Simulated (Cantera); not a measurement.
Predominance diagram of Mg at 1127 °C against the partial pressures of O₂ and Cl₂ (log10, bar). Cantera with NASA thermochemical tables; ideal gases at 1 bar, condensed phases pure. Candidates: Mg(l), MgCl₂(l), MgO(s). Only these pure phases compete in this equilibrium. Not in the tables: oxide halides.

### Question
Which phase is stable at these pairs, and which metal-bearing vapour leads over it? (-2.5, -6.8); (-13, -30); (-4.3, -6.8); (0, -30); (-9.3, -30); (-8.7, -30); (-2.5, -26.1)

### Answer
| log p(O₂) | log p(Cl₂) | phase | chief vapour | log p (bar) |
|---|---|---|---|---|
| -2.5 | -6.8 | MgO(s) | MgCl₂ | -6.8 |
| -13 | -30 | MgO(s) | Mg | -10.1 |
| -4.3 | -6.8 | MgO(s) | MgCl₂ | -5.9 |
| 0 | -30 | MgO(s) | MgO | -15.0 |
| -9.3 | -30 | MgO(s) | Mg | -11.9 |
| -8.7 | -30 | MgO(s) | Mg | -12.2 |
| -2.5 | -26.1 | MgO(s) | MgO | -15.0 |
